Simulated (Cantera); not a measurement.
Input: 1 mol Fe₂O₃, a varied amount of H₂S, 0.26 mol H₂O, at 0.0950 bar.

Points: T (K) = 1100, 1150, 1200, 1250, 1300, 1350, 1400, 1450, 1500, 1550, 1600; n(H2S) (mol) = 0.49, 0.57, 0.66, 0.76, 0.88, 1, 1.2, 1.4, 1.6, 1.8, 2.1.

Cantera's Mixture.equilibrate('TP', solver="vcs", rtol=1e-11, max_steps=5000) on the NASA tables stopped like this:

```
*******************************************************************************
CanteraError thrown by VCS_SOLVE::solve_tp_inner:
vcs_solve_TP: ERROR on step change wt[27:Fe2O3(s)]: -5.551115123125783e-17 < 0.0
*******************************************************************************
```

Task: What got this run through?

Result: One answer among several that fit: The failure is numerical, not chemical. The same input converged with solver="gibbs", rtol=1e-10, max_steps=50000, and the result passed a check of the equilibrium conditions:
```
   1100       0.49  FeS(c) + Fe3O4(s)
   1100       0.57  FeS(c) + Fe3O4(s)
   1100       0.66  FeS(c) + Fe3O4(s)
   1100       0.76  FeS(c) + Fe3O4(s)
   1100       0.88  FeS(c) + Fe3O4(s)
   1100          1  FeS(c) + Fe3O4(s)
   1100        1.2  FeS(c) + Fe3O4(s)
   1100        1.4  FeS(c) + Fe3O4(s)
   1100        1.6  FeS(c) + Fe3O4(s)
   1100        1.8  FeS(c) + Fe3O4(s)
   1100        2.1  FeS(c) + Fe3O4(s)
   1150       0.49  FeS(c) + Fe3O4(s)
   1150       0.57  FeS(c) + Fe3O4(s)
   1150       0.66  FeS(c) + Fe3O4(s)
   1150       0.76  FeS(c) + Fe3O4(s)
   1150       0.88  FeS(c) + Fe3O4(s)
   1150          1  FeS(c) + Fe3O4(s)
   1150        1.2  FeS(c) + Fe3O4(s)
   1150        1.4  FeS(c) + Fe3O4(s)
   1150        1.6  FeS(c) + Fe3O4(s)
   1150        1.8  FeS(c) + Fe3O4(s)
   1150        2.1  FeS(c) + Fe3O4(s)
   1200       0.49  FeS(c) + Fe3O4(s)
   1200       0.57  FeS(c) + Fe3O4(s)
   1200       0.66  FeS(c) + Fe3O4(s)
   1200       0.76  FeS(c) + Fe3O4(s)
   1200       0.88  FeS(c) + Fe3O4(s)
   1200          1  FeS(c) + Fe3O4(s)
   1200        1.2  FeS(c) + Fe3O4(s)
   1200        1.4  FeS(c) + Fe3O4(s)
   1200        1.6  FeS(c) + Fe3O4(s)
   1200        1.8  FeS(c) + Fe3O4(s)
   1200        2.1  FeS(c) + Fe3O4(s)
   1250       0.49  FeS(c) + Fe3O4(s)
   1250       0.57  FeS(c) + Fe3O4(s)
   1250       0.66  FeS(c) + Fe3O4(s)
   1250       0.76  FeS(c) + Fe3O4(s)
   1250       0.88  FeS(c) + Fe3O4(s)
   1250          1  FeS(c) + Fe3O4(s)
   1250        1.2  FeS(c) + Fe3O4(s)
   1250        1.4  FeS(c) + Fe3O4(s)
   1250        1.6  FeS(c) + Fe3O4(s)
   1250        1.8  FeS(c) + Fe3O4(s)
   1250        2.1  FeS(c) + Fe3O4(s)
   1300       0.49  FeO(s) + FeS(c)
   1300       0.57  FeO(s) + FeS(c)
   1300       0.66  FeO(s) + FeS(c)
   1300       0.76  FeO(s) + FeS(c)
   1300       0.88  FeO(s) + FeS(c)
   1300          1  FeO(s) + FeS(c)
   1300        1.2  FeO(s) + FeS(c)
   1300        1.4  FeO(s) + FeS(c)
   1300        1.6  FeO(s) + FeS(c)
   1300        1.8  FeO(s) + FeS(c)
   1300        2.1  FeO(s) + FeS(c)
   1350       0.49  FeO(s) + FeS(c)
   1350       0.57  FeO(s) + FeS(c)
   1350       0.66  FeO(s) + FeS(c)
   1350       0.76  FeO(s) + FeS(c)
   1350       0.88  FeO(s) + FeS(c)
   1350          1  FeO(s) + FeS(c)
   1350        1.2  FeO(s) + FeS(c)
   1350        1.4  FeO(s) + FeS(c)
   1350        1.6  FeO(s) + FeS(c)
   1350        1.8  FeO(s) + FeS(c)
   1350        2.1  FeO(s) + FeS(c)
   1400       0.49  FeO(s) + FeS(c)
   1400       0.57  FeO(s) + FeS(c)
   1400       0.66  FeO(s) + FeS(c)
   1400       0.76  FeO(s) + FeS(c)
   1400       0.88  FeO(s) + FeS(c)
   1400          1  FeO(s) + FeS(c)
   1400        1.2  FeO(s) + FeS(c)
   1400        1.4  FeO(s) + FeS(c)
   1400        1.6  FeO(s) + FeS(c)
   1400        1.8  FeO(s) + FeS(c)
   1400        2.1  FeO(s) + FeS(c)
   1450       0.49  FeO(s)
   1450       0.57  FeO(s) + FeS(c)
   1450       0.66  FeO(s) + FeS(c)
   1450       0.76  FeO(s) + FeS(c)
   1450       0.88  FeO(s) + FeS(c)
   1450          1  FeO(s) + FeS(c)
   1450        1.2  FeO(s) + FeS(c)
   1450        1.4  FeO(s) + FeS(c)
   1450        1.6  FeO(s) + FeS(c)
   1450        1.8  FeO(s) + FeS(c)
   1450        2.1  FeO(s) + FeS(c)
   1500       0.49  FeO(s)
   1500       0.57  FeO(s) + FeS(L)
   1500       0.66  FeO(s) + FeS(L)
   1500       0.76  FeO(s) + FeS(L)
   1500       0.88  FeO(s) + FeS(L)
   1500          1  FeO(s) + FeS(L)
   1500        1.2  FeO(s) + FeS(L)
   1500        1.4  FeO(s) + FeS(L)
   1500        1.6  FeO(s) + FeS(L)
   1500        1.8  FeO(s) + FeS(L)
   1500        2.1  FeO(s) + FeS(L)
   1550       0.49  FeO(s)
   1550       0.57  FeO(s)
   1550       0.66  FeO(s) + FeS(L)
   1550       0.76  FeO(s) + FeS(L)
   1550       0.88  FeO(s) + FeS(L)
   1550          1  FeO(s) + FeS(L)
   1550        1.2  FeO(s) + FeS(L)
   1550        1.4  FeO(s) + FeS(L)
   1550        1.6  FeO(s) + FeS(L)
   1550        1.8  FeO(s) + FeS(L)
   1550        2.1  FeO(s) + FeS(L)
   1600       0.49  FeO(s)
   1600       0.57  FeO(s)
   1600       0.66  FeO(s) + FeS(L)
   1600       0.76  FeO(s) + FeS(L)
   1600       0.88  FeO(s) + FeS(L)
   1600          1  FeO(s) + FeS(L)
   1600        1.2  FeO(s) + FeS(L)
   1600        1.4  FeO(s) + FeS(L)
   1600        1.6  FeO(s) + FeS(L)
   1600        1.8  FeO(s) + FeS(L)
   1600        2.1  FeO(s) + FeS(L)
```

The gas is ideal and each condensed phase is pure. Metal and sulfide melt together well below either melting point, which pure phases cannot show. Mutual solubility and eutectic melting of coexisting phases are not modelled. The tables' stoichiometric FeO is somewhat more stable than real wüstite, so its field is too wide. FeO, FeS: taken at fixed stoichiometry.
